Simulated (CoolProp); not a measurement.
A simple Rankine cycle with R1234ze(Z): condensing at 319.15 K, boiler at 0.983 MPa, turbine inlet 363.9 K, turbine efficiency 0.85, pump efficiency 0.6, no recuperator. Each further row changes one setting.

Values from CoolProp's reference Helmholtz-energy equation of state, Akasaka 2019.

```json
[
 {"case": "as stated", "thermal efficiency (%)": "8.1", "net work (kJ/kg)": "?", "heat in (kJ/kg)": "221", "turbine exit temperature (K)": "330.0", "volume ratio over the turbine": "?"},
 {"case": "turbine inlet 383.9 K", "thermal efficiency (%)": "8.1", "net work (kJ/kg)": "?", "heat in (kJ/kg)": "244", "turbine exit temperature (K)": "351.6", "volume ratio over the turbine": "2.87"},
 {"case": "condensing temperature 311.15 K", "thermal efficiency (%)": "9.6", "net work (kJ/kg)": "?", "heat in (kJ/kg)": "232", "turbine exit temperature (K)": "323.2", "volume ratio over the turbine": "3.74"},
 {"case": "boiler pressure 0.688 MPa", "thermal efficiency (%)": "5.6", "net work (kJ/kg)": "12.7", "heat in (kJ/kg)": "229", "turbine exit temperature (K)": "?", "volume ratio over the turbine": "1.99"},
 {"case": "turbine efficiency 0.75", "thermal efficiency (%)": "7.1", "net work (kJ/kg)": "15.7", "heat in (kJ/kg)": "221", "turbine exit temperature (K)": "332.3", "volume ratio over the turbine": "?"}
]
```

### Question
Some entries are withheld; supply them.

### Answer

- as stated, net work (kJ/kg): 17.9
- as stated, volume ratio over the turbine: 2.94
- turbine inlet 383.9 K, net work (kJ/kg): 19.8
- condensing temperature 311.15 K, net work (kJ/kg): 22.2
- boiler pressure 0.688 MPa, turbine exit temperature (K): 343.2
- turbine efficiency 0.75, volume ratio over the turbine: 2.97
